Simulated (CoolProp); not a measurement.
Vapour-liquid equilibrium of R125 (1) + CF3OCH3 (HFE-143m) (2) at 266.4 K; x and y are mole fractions of (1).

Model: multi-fluid Helmholtz-energy mixture model, Lemmon 2005 and Akasaka 2012; pair parameters Bell 2016, in CoolProp.

```json
[
 {"x": "0.05", "bubble pressure (MPa)": "0.2150", "y at the bubble point": "___", "dew pressure at overall composition x (MPa)": "0.2069", "liquid density (mol/L)": "11.87"},
 {"x": "0.2", "bubble pressure (MPa)": "0.2609", "y at the bubble point": "0.372", "dew pressure at overall composition x (MPa)": "0.2289", "liquid density (mol/L)": "11.80"},
 {"x": "0.35", "bubble pressure (MPa)": "0.3096", "y at the bubble point": "0.564", "dew pressure at overall composition x (MPa)": "___", "liquid density (mol/L)": "11.72"},
 {"x": "0.5", "bubble pressure (MPa)": "0.3604", "y at the bubble point": "0.707", "dew pressure at overall composition x (MPa)": "0.2915", "liquid density (mol/L)": "___"},
 {"x": "0.65", "bubble pressure (MPa)": "___", "y at the bubble point": "0.818", "dew pressure at overall composition x (MPa)": "0.3382", "liquid density (mol/L)": "___"},
 {"x": "0.8", "bubble pressure (MPa)": "0.4658", "y at the bubble point": "0.906", "dew pressure at overall composition x (MPa)": "0.4030", "liquid density (mol/L)": "___"},
 {"x": "0.95", "bubble pressure (MPa)": "0.5202", "y at the bubble point": "0.978", "dew pressure at overall composition x (MPa)": "___", "liquid density (mol/L)": "___"}
]
```

Task: Fill in the missing entries.

Result: 
- 0.05, y at the bubble point: 0.109
- 0.35, dew pressure at overall composition x (MPa): 0.2564
- 0.5, liquid density (mol/L): 11.63
- 0.65, bubble pressure (MPa): 0.4126
- 0.65, liquid density (mol/L): 11.53
- 0.8, liquid density (mol/L): 11.42
- 0.95, dew pressure at overall composition x (MPa): 0.4975
- 0.95, liquid density (mol/L): 11.29

No azeotrope shows between x = 0.05 and 0.95.

The pair parameters rest on a limited set of measurements; away from them the model extrapolates.
